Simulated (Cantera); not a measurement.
Cantera run:

```python
import numpy as np
import cantera as ct

gas_names = """
    C CF CF2 CF3 CF4 CH CHF3 CH2 CH2F2 CH3 CH3F CH4 C2 C2F2 C2F4 C2H C2HF C2H2,acetylene C2H2,vinylidene
    C2H3,vinyl C2H4 C2H5 C2H6 C3 C3H3,propargyl C3H4,allene C3H4,propyne C3H4,cyclo- C3H5,allyl
    C3H6,propylene C3H6,cyclo- C3H7,n-propyl C3H7,i-propyl C3H8 C4 C4H2 C4H4,1,3-cyclo- C4H6,butadiene
    C4H6,2-butyne C4H6,cyclo- C4H8,1-butene C4H8,cis2-buten C4H8,tr2-butene C4H8,isobutene C4H8,cyclo-
    C4H9,n-butyl C4H9,i-butyl C4H9,s-butyl C4H9,t-butyl C4H10,isobutane C4H10,n-butane C5 C5H6,1,3cyclo-
    C5H8,cyclo- C5H10,1-pentene C5H10,cyclo- C5H11,pentyl C5H11,t-pentyl C5H12,n-pentane C5H12,i-pentane
    CH3C(CH3)2CH3 C6H2 C6H5,phenyl C6H6 C6H10,cyclo- C6H12,1-hexene C6H12,cyclo- C6H13,n-hexyl
    C7H7,benzyl C7H8 C7H14,1-heptene C7H15,n-heptyl C7H16,n-heptane C8H8,styrene C8H10,ethylbenz
    C8H16,1-octene C8H17,n-octyl C8H18,isooctane C8H18,n-octane C9H19,n-nonyl C10H8,naphthale
    C10H21,n-decyl C12H9,o-bipheny C12H10,bipheny F F2 H HF H2 H2F2 H3F3 H4F4 H5F5 H6F6 H7F7
""".split()
cond_names = """
    C(gr) C6H6(L) C7H8(L) C8H18(L),n-octa
""".split()


def load(file, names, dense=False):
    # The tables refer to 1 bar. Condensed volumes are neglected.
    table = {s.name: s for s in ct.Species.list_from_file(file)}
    out = []
    for n in names:
        d = dict(table[n].input_data)
        d["thermo"] = dict(d["thermo"], **{"reference-pressure": 1e5})
        if dense:
            d["equation-of-state"] = {"model": "constant-volume", "density": "1e6 g/cm^3"}
        out.append(ct.Species.from_dict(d))
    return out


gas = ct.Solution(thermo="ideal-gas", species=load("nasa_gas.yaml", gas_names))
cond = {s.name: ct.Solution(thermo="fixed-stoichiometry", species=[s], name=s.name)
        for s in load("nasa_condensed.yaml", cond_names, dense=True)}
atoms = {
    'C2F6': {'C': 2, 'F': 6},
    'CH4': {'C': 1, 'H': 4},
}
top_T = {'C(gr)': 4500}  # K; cautious upper limits of use, not melting points


def equilibrate(T, P, feed):
    n = {}
    for name, mol in feed.items():
        for a, k in atoms[name].items():
            n[a] = n.get(a, 0.0) + k * mol
    gas.TPX = T, P, n
    mass = sum(n.values()) * gas.mean_molecular_weight
    gas.equilibrate("TP")
    valid = [c for c in cond.values() if c.min_temp <= T <= top_T.get(c.name, c.max_temp)]
    mix = ct.Mixture([(gas, mass / gas.mean_molecular_weight)] + [(c, 0.0) for c in valid])
    mix.T, mix.P = T, P
    mix.equilibrate("TP", solver="vcs", rtol=1e-11, max_steps=5000)
    return mix


results = []
T = 3348  # K
P = 1800  # Pa
for m in [0.058, 0.16, 0.27, 0.38, 0.48, 0.59, 0.7, 0.8, 0.91, 1]:
    feed = {'C2F6': 1, 'CH4': m}  # mol
    mix = equilibrate(T, P, feed)
    results.append((T, P, feed, dict(zip(mix.species_names, mix.species_moles))))

top = {s: max(r[3][s] / sum(r[3][g] for g in gas_names) for r in results) for s in gas_names}
cols = sorted((s for s in top if top[s] > 0.001), key=lambda s: -top[s])[:6]
seen = [c for c in cond_names if any(r[3].get(c, 0) > 1e-12 for r in results)]
print("log10 of partial pressures in bar; condensed amounts in mol")
print(f"{'n(CH4)':>10s}" + "".join(f"{s[:9]:>10s}" for s in cols + seen))
for T, P, feed, n in results:
    ng = sum(n[g] for g in gas_names)
    print(f"{feed['CH4']:10.4g}" + "".join(f"{np.log10(max(n[s] / ng * P / 1e5, 1e-99)):10.3f}" for s in cols)
          + "".join(f"{n.get(c, 0):10.4g}" for c in seen))
```

It prints:

```
log10 of partial pressures in bar; condensed amounts in mol
    n(CH4)         F        HF         H        C3        CF         C
     0.058    -1.853    -3.254    -4.134    -3.003    -2.823    -3.320
      0.16    -1.888    -2.824    -3.669    -2.970    -2.847    -3.309
      0.27    -1.927    -2.611    -3.416    -2.939    -2.876    -3.298
      0.38    -1.969    -2.477    -3.241    -2.911    -2.908    -3.289
      0.48    -2.008    -2.390    -3.115    -2.888    -2.939    -3.281
      0.59    -2.052    -2.318    -2.998    -2.867    -2.977    -3.274
       0.7    -2.098    -2.263    -2.897    -2.849    -3.016    -3.268
       0.8    -2.141    -2.224    -2.816    -2.835    -3.055    -3.263
      0.91    -2.189    -2.191    -2.734    -2.822    -3.099    -3.259
         1    -2.229    -2.171    -2.674    -2.813    -3.136    -3.256
```

Method: chemical equilibrium by Gibbs-energy minimisation in Cantera with the NASA 1993 tables (ideal gas, pure condensed phases). The feed counts by its element totals alone.
